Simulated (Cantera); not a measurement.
A perfectly stirred reactor is fed with C2H6 : O2 : N2 = 1 : 3.8 : 14.3 (molar parts), equivalence ratio 0.92, at 1500000 Pa; it is adiabatic with a 725 K inlet, and is followed from long to short residence time, starting on the burning branch (τ in s: 0.13, 0.063, 0.031, 0.015, 0.0075, 0.0037, 0.0018, 0.00088, 0.00043, 0.00021, 0.0001, 5.1e-05, 2.5e-05).

Computed with Cantera and GRI-Mech 3.0 (53 species, 325 reactions). The pressure lies above the range GRI-Mech 3.0 was tuned for (to about 10 atm).

Task: What does this change do: inlet temperature 725 to 423 K?

Result: 
```csv
quantity,before,after
"blow-out, bracketed by the residence times tried","burning at 25.0 µs, the shortest tried","burning at 25.0 µs, the shortest tried"
x(C2H6) at τ = 0.130 s,9.12e-9,2.23e-8
x(O2) at τ = 0.130 s,0.0154,0.0147
x(H) at τ = 0.130 s,0.000261,6.97e-5
x(C2H2) at τ = 0.130 s,4.18e-8,1.43e-7
x(HCO) at τ = 0.130 s,4.89e-9,1.59e-9
x(C2H6) at τ = 1.80 ms,6.29e-7,1.46e-6
x(O2) at τ = 1.80 ms,0.0177,0.0170
x(H) at τ = 1.80 ms,0.000323,0.000139
x(C2H2) at τ = 1.80 ms,2.53e-6,7.18e-6
x(HCO) at τ = 1.80 ms,7.87e-8,7.76e-8
```

Task: What does this change do: pressure from 1500000 Pa to 1000000 Pa?

Result: 
| quantity | before | after |
|---|---|---|
| blow-out, bracketed by the residence times tried | burning at 25.0 µs, the shortest tried | burning at 25.0 µs, the shortest tried |
| x(C2H6) at τ = 0.130 s | 9.12e-9 | 1.21e-8 |
| x(O2) at τ = 0.130 s | 0.0154 | 0.0159 |
| x(H) at τ = 0.130 s | 0.000261 | 0.000328 |
| x(C2H2) at τ = 0.130 s | 4.18e-8 | 5.11e-8 |
| x(HCO) at τ = 0.130 s | 4.89e-9 | 5.26e-9 |
| x(C2H6) at τ = 1.80 ms | 6.29e-7 | 8.35e-7 |
| x(O2) at τ = 1.80 ms | 0.0177 | 0.0185 |
| x(H) at τ = 1.80 ms | 0.000323 | 0.000440 |
| x(C2H2) at τ = 1.80 ms | 2.53e-6 | 2.94e-6 |
| x(HCO) at τ = 1.80 ms | 7.87e-8 | 1.16e-7 |
